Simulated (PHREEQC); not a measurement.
PHREEQC input (ion-association model, phreeqc.dat):

```
SOLUTION 1
  temp 23
  units mmol/kgw
  pH 7 charge
  P 2.4
  Na 2.4
END
```

Output (species under 1e-12 mol/kgw left out):

```
Initial solution 1.

-----------------------------Solution composition------------------------------

	Elements           Molality       Moles

	Na                2.400e-03   2.400e-03
	P                 2.400e-03   2.400e-03

----------------------------Description of solution----------------------------

                                       pH  =   4.951      Charge balance
                                       pe  =   4.000
    Specific Conductance (µS/cm,  23°C)  = 185
                        Density (g/cm³)  =   0.99775
                               Volume (L)  =   1.00254
                        Activity of water  =   1.000
                 Ionic strength (mol/kgw)  =   2.427e-03
                       Mass of water (kg)  =   1.000e+00
                 Total alkalinity (eq/kg)  =   1.964e-18
                       Temperature (°C)  =  23.00
                  Electrical balance (eq)  =   1.085e-17
 Percent error, 100*(Cat-|An|)/(Cat+|An|)  =   0.00
                               Iterations  =   9
                                  Total H  = 1.110172e+02
                                  Total O  = 5.551582e+01

----------------------------Distribution of species----------------------------

                                               Log       Log       Log    mole V
   Species          Molality    Activity  Molality  Activity     Gamma  cm³/mol

   H+              1.177e-05   1.119e-05    -4.929    -4.951    -0.022      0.00
   OH-             8.189e-10   7.754e-10    -9.087    -9.110    -0.024     -4.17
   H2O             5.551e+01   9.999e-01     1.744    -0.000     0.000     18.06
Na            2.400e-03
   Na+             2.400e-03   2.275e-03    -2.620    -2.643    -0.023     -1.56
   NaHPO4-         5.794e-08   5.495e-08    -7.237    -7.260    -0.023     33.66
P             2.400e-03
   H2PO4-          2.381e-03   2.258e-03    -2.623    -2.646    -0.023     33.27
   HPO4-2          1.534e-05   1.239e-05    -4.814    -4.907    -0.093      6.84
   H3PO4           3.629e-06   3.631e-06    -5.440    -5.440     0.000     47.30
   NaHPO4-         5.794e-08   5.495e-08    -7.237    -7.260    -0.023     33.66

------------------------------Saturation indices-------------------------------

  Phase               SI** log IAP   log K(296 K,   1 atm)

  H2(g)           -17.95    -21.04   -3.10  H2
  H2O(g)           -1.55     -0.00    1.55  H2O
  O2(g)           -48.06    -50.94   -2.88  O2

**For a gas, SI = log10(fugacity). Fugacity = pressure * phi / 1 atm.
  For ideal gases, phi = 1.
```

Precipitation was switched off in this run. Rows of some solids may be left out of the saturation table. The pe isn't typed and stays at its default of 4, so the indices of metals, sulfur and redox gases mean little.
